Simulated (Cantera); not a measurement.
## Reactions in the system B-F-N-O

Cantera with NASA thermochemical tables; ideal gases at 1 bar, condensed phases pure. Values are per mole of reaction as written; species without (g) are pure solids or liquids, kept so even where they would boil at 1 bar.

6 NO(g) + 3 F2(g) + 6 BN ⇌ 2 B3O3F3(g) + 6 N2(g)

```tsv
T (K)	ΔH° (kJ)	ΔS° (J/K)	ΔG° (kJ)	log10 K
2573	-3790.3	-133.3	-3447.4	69.98
2648	-3790.8	-133.5	-3437.4	67.80
2723	-3791.1	-133.6	-3427.3	65.74
2798	-3791.4	-133.7	-3417.3	63.80
2873	-3791.5	-133.7	-3407.3	61.95
2948	-3791.6	-133.8	-3397.3	60.19
```
